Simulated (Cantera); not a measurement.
A freely propagating, adiabatic, planar premixed flame of C₂H₆ : O₂ : N₂ = 1 : 3.5 : 13.2 (molar parts), equivalence ratio 1.0, unburnt at 575 K and 4.93 atm; mixture-averaged transport, grid criteria slope 0.08 and curve 0.16, no radiation.

Model: GRI-Mech 3.0 (53 species, 325 reactions), integrated in Cantera. Burning velocities carry a grid error of a few per cent, more on coarse grids.

**Question.** How do the results move with these cheaper or finer settings: unity-Lewis-number transport; multicomponent transport; multicomponent+Soret transport; grid criteria slope 0.5, curve 1; grid criteria slope 0.25, curve 0.5; grid criteria slope 0.03, curve 0.06?

**Answer.** 
| setting | laminar burning velocity | thermal thickness | peak x(H₂) | peak x(HO₂) | grid points |
|---|---|---|---|---|---|
| as above | 88.1 cm/s | 0.0796 mm | 0.0175 | 0.000593 | 146 |
| unity-Lewis-number transport | 70.5 cm/s | 0.0876 mm | 0.0175 | 0.000437 | 150 |
| multicomponent transport | 88.5 cm/s | 0.0807 mm | 0.0176 | 0.000592 | 147 |
| multicomponent+Soret transport | 87.4 cm/s | 0.0809 mm | 0.0166 | 0.000598 | 147 |
| grid criteria slope 0.5, curve 1 | 102 cm/s | 0.0867 mm | 0.0186 | 0.000595 | 35 |
| grid criteria slope 0.25, curve 0.5 | 92.9 cm/s | 0.0821 mm | 0.0178 | 0.000586 | 62 |
| grid criteria slope 0.03, curve 0.06 | 86.4 cm/s | 0.0790 mm | 0.0171 | 0.000594 | 374 |
The base run took roughly 15 core-seconds.
Unity Lewis numbers drop preferential diffusion, which matters most where H2 and H carry the flame; Soret adds thermal diffusion.
